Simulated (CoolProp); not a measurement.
The fluid at 298.15 K and 0.741 MPa flows at 0.096 m/s in a round tube of 100 mm bore and 1.5 µm roughness, fully developed (64/Re and Nu = 3.66 if laminar; Colebrook and Gnielinski if turbulent). The same conditions are run with several fluids, on thermodynamics alone (safety and materials aside).

Computed with CoolProp (reference Helmholtz-energy equation of state of each fluid (methanol: de Reuck 1993; n-pentane: Thol 2019; n-octane: Beckmüller 2019; R1234ze(E): Thol 2016; isobutane: Bücker 2006)).

Q: Rank methanol, n-pentane, n-octane, R1234ze(E), isobutane by Reynolds number, highest first.

A: R1234ze(E) (59200), isobutane (34800), n-pentane (32900), methanol (13800), n-octane (13000)

```csv
fluid,Darcy friction factor,pressure drop (Pa/m),heat-transfer coefficient (W/(m² K)),mass flow (kg/h)
methanol,0.0284,1.03,211,2140
n-pentane,0.0230,0.660,197,1690
n-octane,0.0288,0.929,139,1900
R1234ze(E),0.0202,1.08,209,3160
isobutane,0.0227,0.578,172,1500
```

Transport values come from each fluid's own correlations; those of n-pentane, R1234ze(E) are estimates that may be off by 10 % or more.
